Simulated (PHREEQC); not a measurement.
PHREEQC input (ion-association model, phreeqc.dat):

```
SOLUTION 1
  temp 25
  units mol/kgw
  pH 7 charge
  S(6) 0.25062
  Cu(2) 0.25
  B 0.23
END
```

Output:

```
Initial solution 1.

-----------------------------Solution composition------------------------------

	Elements           Molality       Moles

	B                 2.300e-01   2.300e-01
	Cu(2)             2.500e-01   2.500e-01
	S(6)              2.506e-01   2.506e-01

----------------------------Description of solution----------------------------

                                       pH  =   3.564      Charge balance
                                       pe  =   4.000
    Specific Conductance (µS/cm,  25°C)  = 16337
                        Density (g/cm³)  =   1.04088
                               Volume (L)  =   1.01278
                        Activity of water  =   0.990
                 Ionic strength (mol/kgw)  =   4.658e-01
                       Mass of water (kg)  =   1.000e+00
                 Total alkalinity (eq/kg)  =  -1.240e-03
                       Temperature (°C)  =  25.00
                  Electrical balance (eq)  =  -3.769e-12
 Percent error, 100*(Cat-|An|)/(Cat+|An|)  =  -0.00
                               Iterations  =  12
                                  Total H  = 1.117037e+02
                                  Total O  = 5.719870e+01

----------------------------Distribution of species----------------------------

                                               Log       Log       Log    mole V
   Species          Molality    Activity  Molality  Activity     Gamma  cm³/mol

   H+              3.559e-04   2.729e-04    -3.449    -3.564    -0.115      0.00
   OH-             5.752e-11   3.671e-11   -10.240   -10.435    -0.195     -2.99
   H2O             5.551e+01   9.898e-01     1.744    -0.004     0.000     18.07
B             2.300e-01
   H3BO3           2.300e-01   2.560e-01    -0.638    -0.592     0.047     39.23
   H2BO3-          7.377e-07   5.398e-07    -6.132    -6.268    -0.136     (0)
Cu(2)         2.500e-01
   CuSO4           1.336e-01   1.487e-01    -0.874    -0.828     0.047     13.09
   Cu+2            1.164e-01   2.967e-02    -0.934    -1.528    -0.594    -25.47
   Cu2(OH)2+2      1.767e-06   5.067e-07    -5.753    -6.295    -0.542     (0)
   CuOH+           1.642e-06   1.076e-06    -5.785    -5.968    -0.184     (0)
   Cu(OH)2         7.325e-09   8.154e-09    -8.135    -8.089     0.047     (0)
   Cu(OH)3-        2.435e-18   1.782e-18   -17.613   -17.749    -0.136     (0)
   Cu(OH)4-2       4.497e-27   1.290e-27   -26.347   -26.890    -0.542     (0)
H(0)          9.474e-19
   H2              4.737e-19   5.273e-19   -18.325   -18.278     0.047     28.61
O(0)          0.000e+00
   O2              0.000e+00   0.000e+00   -55.880   -55.833     0.047     30.40
S(6)          2.506e-01
   CuSO4           1.336e-01   1.487e-01    -0.874    -0.828     0.047     13.09
   SO4-2           1.162e-01   2.454e-02    -0.935    -1.610    -0.675     16.97
   HSO4-           8.900e-04   6.513e-04    -3.051    -3.186    -0.136     40.85

------------------------------Saturation indices-------------------------------

  Phase               SI** log IAP   log K(298 K,   1 atm)

  H2(g)           -15.18    -18.28   -3.10  H2
  H2O(g)           -1.51     -0.00    1.50  H2O
  O2(g)           -52.94    -55.83   -2.89  O2

**For a gas, SI = log10(fugacity). Fugacity = pressure * phi / 1 atm.
  For ideal gases, phi = 1.
```

This is a speciation only: nothing precipitates in the calculation. Rows of some solids may be left out of the saturation table. The pe isn't typed and stays at its default of 4, so the indices of metals, sulfur and redox gases mean little.
